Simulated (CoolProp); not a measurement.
A simple Rankine cycle with R1234ze(Z): condensing at 309.15 K, boiler at 1.7 MPa, turbine inlet 389.1 K, turbine efficiency 0.65, pump efficiency 0.6, no recuperator. Each further row changes one setting.

Values from CoolProp's reference Helmholtz-energy equation of state, Akasaka 2019.

| case | thermal efficiency (%) | net work (kJ/kg) | heat in (kJ/kg) | turbine exit temperature (K) | volume ratio over the turbine |
|---|---|---|---|---|---|
| as stated | ? | 24.0 | 245 | 332.7 | ? |
| turbine inlet 409.1 K | 9.9 | 27.0 | 272 | 357.2 | 7.25 |
| condensing temperature 301.15 K | ? | 27.5 | 256 | ? | 9.96 |
| boiler pressure 1.19 MPa | 8.4 | 21.8 | 259 | ? | ? |
| turbine efficiency 0.55 | ? | 20.0 | 245 | 336.9 | 7.81 |

Question: Fill in the missing entries.

Answer: 
- as stated, thermal efficiency (%): 9.8
- as stated, volume ratio over the turbine: 7.68
- condensing temperature 301.15 K, thermal efficiency (%): 10.8
- condensing temperature 301.15 K, turbine exit temperature (K): 327.2
- boiler pressure 1.19 MPa, turbine exit temperature (K): 348.8
- boiler pressure 1.19 MPa, volume ratio over the turbine: 4.90
- turbine efficiency 0.55, thermal efficiency (%): 8.1
